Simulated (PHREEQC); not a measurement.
PHREEQC input (ion-association model, wateq4f.dat):

```
SOLUTION 1
  temp 25
  units mol/kgw
  pH 7 charge
  N(5) 0.000174
  Pb 8.7e-05
  As(5) 5.1e-07
  S(6) 0.0017
  Na 0.0034
END
```

Output:

```
Initial solution 1.

-----------------------------Solution composition------------------------------

	Elements           Molality       Moles

	As(5)             5.100e-07   5.100e-07
	N(5)              1.740e-04   1.740e-04
	Na                3.400e-03   3.400e-03
	Pb                8.700e-05   8.700e-05
	S(6)              1.700e-03   1.700e-03

----------------------------Description of solution----------------------------

                                       pH  =   5.950      Charge balance
                                       pe  =   4.000
                        Activity of water  =   1.000
                 Ionic strength (mol/kgw)  =   5.203e-03
                       Mass of water (kg)  =   1.000e+00
                 Total alkalinity (eq/kg)  =  -5.100e-07
                       Temperature (°C)  =  25.00
                  Electrical balance (eq)  =  -6.896e-17
 Percent error, 100*(Cat-|An|)/(Cat+|An|)  =  -0.00
                               Iterations  =   5
                                  Total H  = 1.110124e+02
                                  Total O  = 5.551354e+01

----------------------------Distribution of species----------------------------

                                               Log       Log       Log    mole V
   Species          Molality    Activity  Molality  Activity     Gamma  cm³/mol

   H+              1.203e-06   1.122e-06    -5.920    -5.950    -0.030      0.00
   OH-             9.651e-09   8.924e-09    -8.015    -8.049    -0.034     (0)
   H2O             5.551e+01   9.999e-01     1.744    -0.000     0.000     18.07
As(5)         5.100e-07
   H2AsO4-         4.731e-07   4.380e-07    -6.325    -6.359    -0.034     (0)
   HAsO4-2         3.679e-08   2.701e-08    -7.434    -7.568    -0.134     (0)
   H3AsO4          9.790e-11   9.802e-11   -10.009   -10.009     0.001     (0)
   AsO4-3          1.080e-13   5.392e-14   -12.967   -13.268    -0.302     (0)
H(0)          1.779e-23
   H2              8.896e-24   8.906e-24   -23.051   -23.050     0.001     (0)
N(5)          1.740e-04
   NO3-            1.739e-04   1.607e-04    -3.760    -3.794    -0.034     (0)
   PbNO3+          1.077e-07   9.972e-08    -6.968    -7.001    -0.034     (0)
Na            3.400e-03
   Na+             3.379e-03   3.131e-03    -2.471    -2.504    -0.033     (0)
   NaSO4-          2.060e-05   1.911e-05    -4.686    -4.719    -0.033     (0)
O(0)          0.000e+00
   O2              0.000e+00   0.000e+00   -46.280   -46.279     0.001     (0)
Pb            8.700e-05
   Pb+2            5.714e-05   4.196e-05    -4.243    -4.377    -0.134     (0)
   PbSO4           2.871e-05   2.875e-05    -4.542    -4.541     0.001     (0)
   PbOH+           7.879e-07   7.294e-07    -6.104    -6.137    -0.034     (0)
   Pb(SO4)2-2      2.502e-07   1.838e-07    -6.602    -6.736    -0.134     (0)
   PbNO3+          1.077e-07   9.972e-08    -6.968    -7.001    -0.034     (0)
   Pb2OH+3         1.372e-09   6.852e-10    -8.862    -9.164    -0.302     (0)
   Pb(OH)2         2.527e-10   2.530e-10    -9.597    -9.597     0.001     (0)
   Pb3(OH)4+2      8.377e-14   6.152e-14   -13.077   -13.211    -0.134     (0)
   Pb(OH)3-        2.797e-15   2.589e-15   -14.553   -14.587    -0.034     (0)
   Pb(OH)4-2       7.201e-21   5.288e-21   -20.143   -20.277    -0.134     (0)
S(6)          1.700e-03
   SO4-2           1.650e-03   1.218e-03    -2.783    -2.914    -0.132     (0)
   PbSO4           2.871e-05   2.875e-05    -4.542    -4.541     0.001     (0)
   NaSO4-          2.060e-05   1.911e-05    -4.686    -4.719    -0.033     (0)
   Pb(SO4)2-2      2.502e-07   1.838e-07    -6.602    -6.736    -0.134     (0)
   HSO4-           1.434e-07   1.328e-07    -6.843    -6.877    -0.033     (0)

------------------------------Saturation indices-------------------------------

  Phase               SI** log IAP   log K(298 K,   1 atm)

  Anglesite         0.50     -7.29   -7.79  PbSO4
  As2O5(cr)       -28.25    -20.02    8.23  As2O5
  H2(g)           -19.90    -23.05   -3.15  H2
  H2O(g)           -1.51     -0.00    1.51  H2O
  Larnakite         0.51      0.23   -0.28  PbO:PbSO4
  Litharge         -5.20      7.52   12.72  PbO
  Massicot         -5.39      7.52   12.91  PbO
  Minium          -31.22     42.47   73.69  Pb3O4
  Mirabilite       -6.81     -7.92   -1.11  Na2SO4:10H2O
  O2(g)           -43.39    -46.28   -2.89  O2
  Pb(OH)2          -0.63      7.52    8.15  Pb(OH)2
  Pb2O(OH)2       -11.15     15.05   26.20  PbO:Pb(OH)2
  Pb2O3           -26.09     34.95   61.04  Pb2O3
  Pb3(AsO4)2       -4.26    -39.67  -35.40  Pb3(AsO4)2
  Pb3O2SO4         -2.65      7.75   10.40  PbSO4:2PbO
  Pb4(OH)6SO4      -5.82     15.28   21.10  Pb4(OH)6SO4
  Pb4O3SO4         -6.82     15.28   22.10  PbSO4:3PbO
  PbMetal         -16.65    -12.38    4.27  Pb
  PbO:0.3H2O       -5.46      7.52   12.98  PbO:0.33H2O
  Plattnerite     -21.88     27.42   49.30  PbO2
  Thenardite       -7.74     -7.92   -0.18  Na2SO4

**For a gas, SI = log10(fugacity). Fugacity = pressure * phi / 1 atm.
  For ideal gases, phi = 1.
```

This is a speciation only: nothing precipitates in the calculation. The solution is supersaturated, for example in Anglesite, Larnakite, so a real one may precipitate; this is no full list. The database has no arsenate complexes of Pb. Rows of some solids may be left out of the saturation table. The pe isn't typed and stays at its default of 4, so the indices of metals, sulfur and redox gases mean little.
